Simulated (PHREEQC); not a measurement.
Part of a PHREEQC output (ion-association model, wateq4f.dat) (species under 1e-09 mol/kgw left out):

```
Initial solution 1.

-----------------------------Solution composition------------------------------

	Elements           Molality       Moles

	Al                1.160e-01   1.160e-01
	Cl                2.200e-01   2.200e-01
	Na                8.600e-02   8.600e-02
	S(6)              2.170e-01   2.170e-01

----------------------------Description of solution----------------------------

                                       pH  =   1.014      Charge balance
                                       pe  =   4.000
                        Activity of water  =   0.989
                 Ionic strength (mol/kgw)  =   4.939e-01
                       Mass of water (kg)  =   1.000e+00
                 Total alkalinity (eq/kg)  =  -2.200e-01
                       Temperature (°C)  =  35.00
                  Electrical balance (eq)  =  -1.577e-13
 Percent error, 100*(Cat-|An|)/(Cat+|An|)  =  -0.00
                               Iterations  =  12
                                  Total H  = 1.112324e+02
                                  Total O  = 5.637422e+01

----------------------------Distribution of species----------------------------

                                               Log       Log       Log    mole V
   Species          Molality    Activity  Molality  Activity     Gamma  cm³/mol

   H+              1.272e-01   9.688e-02    -0.896    -1.014    -0.118      0.00
   H2O             5.551e+01   9.887e-01     1.744    -0.005     0.000     18.12
Al            1.160e-01
   AlSO4+          7.206e-02   4.777e-02    -1.142    -1.321    -0.179     (0)
   Al+3            3.013e-02   2.604e-03    -1.521    -2.584    -1.063     (0)
   Al(SO4)2-       1.220e-02   8.087e-03    -1.914    -2.092    -0.179     (0)
   AlHSO4+2        1.609e-03   4.541e-04    -2.793    -3.343    -0.549     (0)
   AlOH+2          2.219e-06   4.991e-07    -5.654    -6.302    -0.648     (0)
Cl            2.200e-01
   Cl-             2.200e-01   1.408e-01    -0.658    -0.852    -0.194     (0)
Na            8.600e-02
   Na+             8.367e-02   5.893e-02    -1.077    -1.230    -0.152     (0)
   NaSO4-          2.334e-03   1.607e-03    -2.632    -2.794    -0.162     (0)
S(6)          2.170e-01
   HSO4-           9.122e-02   6.047e-02    -1.040    -1.218    -0.179     (0)
   AlSO4+          7.206e-02   4.777e-02    -1.142    -1.321    -0.179     (0)
   SO4-2           2.539e-02   5.118e-03    -1.595    -2.291    -0.695     (0)
   Al(SO4)2-       1.220e-02   8.087e-03    -1.914    -2.092    -0.179     (0)
   NaSO4-          2.334e-03   1.607e-03    -2.632    -2.794    -0.162     (0)
   AlHSO4+2        1.609e-03   4.541e-04    -2.793    -3.343    -0.549     (0)

------------------------------Saturation indices-------------------------------

  Phase               SI** log IAP   log K(308 K,   1 atm)

  Al(OH)3(a)       -9.73      0.44   10.17  Al(OH)3
  Basaluminite    -25.24     -2.54   22.70  Al4(OH)10SO4
  Boehmite         -7.47      0.45    7.91  AlOOH
  Diaspore         -5.84      0.45    6.29  AlOOH
  Gibbsite         -7.13      0.44    7.57  Al(OH)3
  H2(g)           -10.03    -13.22   -3.19  H2
  H2O(g)           -1.26     -0.00    1.26  H2O
  Halite           -3.69     -2.08    1.60  NaCl
  Jurbanite        -0.64     -3.87   -3.23  AlOHSO4
  Mirabilite       -4.14     -4.80   -0.66  Na2SO4:10H2O
  O2(g)           -59.87    -62.83   -2.96  O2
  Thenardite       -4.56     -4.75   -0.19  Na2SO4

**For a gas, SI = log10(fugacity). Fugacity = pressure * phi / 1 atm.
  For ideal gases, phi = 1.
```

Problem. What share of the S does its main species hold, and what mean charge does dissolved S carry?

Solution. HSO4- holds 42 % of the S; over all its species the charge per S is -0.37.

This is a speciation only: nothing precipitates in the calculation. Rows of some solids may be left out of the saturation table. The pe isn't typed and stays at its default of 4, so the indices of metals, sulfur and redox gases mean little. Solids whose constants lack an enthalpy keep their 25 °C log K in the table.
